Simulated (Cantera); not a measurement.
Feed: 1 mol Si, 0.089 mol CO₂, a varied amount of N₂, held at 2.20 Pa.

These are equilibrium values from Cantera (NASA tables, ideal gas, pure condensed phases), not measurements of a reactor. Candidate condensed phases: C, Si, SiC, SiO₂, Si₂N₂O, Si₃N₄; 34 gas species. N₂ is the only nitrogen source here; it is nearly inert below about 1500 K, so the nitride shown seldom forms there in practice. Mutual solubility and eutectic melting of coexisting phases are not modelled. Kinetics and transport are ignored.

Question: What condenses at these points (T in K, n(N₂) in mol): (1498, 52); (2098, 37); (1898, 62); (1698, 47); (1898, 47); (1898, 18); (1398, 13)?

Answer: 
```csv
T (K),n(N₂) in mol,condensed phases,Si condensed (%)
1498,52,Si + SiC,80.2
2098,37,gas only,0.0
1898,62,gas only,0.0
1698,47,SiC,5.7
1898,47,gas only,0.0
1898,18,gas only,0.0
1398,13,SiC + Si₂N₂O + Si₃N₄,97.8
```
